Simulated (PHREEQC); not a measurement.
0.16 g of hydrous ferric oxide (600 m²/g; 0.2 weak and 0.005 strong sites per Fe, Dzombak-Morel constants, diffuse double layer) in 1 kg of water with 0.005 mol/kgw of an inert sodium salt and 5.5e-06 mol/kgw CuSO4 and 5.1e-07 mol/kgw CdCl2, at 25 °C; the pH is set by adding NaOH or the inert anion's acid. O2 is buffered at 0.21 atm. CO2 from the air is kept out. No solid was allowed to form.

The series has 13 steps of pH, from 3 to 11.

Equilibrium calculation in PHREEQC: ion-association model, wateq4f.dat.

**Question.** Near which pH is half of the S sorbed, and on which side is more sorbed?

**Answer.** Near pH 6.6, with more sorbed at lower pH.

**Question.** Near which pH is half of the Cu sorbed, and on which side is more sorbed?

**Answer.** Near pH 5.1, with more sorbed at higher pH.

**Question.** Near which pH is half of the Cd sorbed, and on which side is more sorbed?

**Answer.** Near pH 6.6, with more sorbed at higher pH.

The database's constant for dissolved Cu(OH)2 is higher than later reviews accept. The oxide is taken as insoluble; below pH 4 it would dissolve.
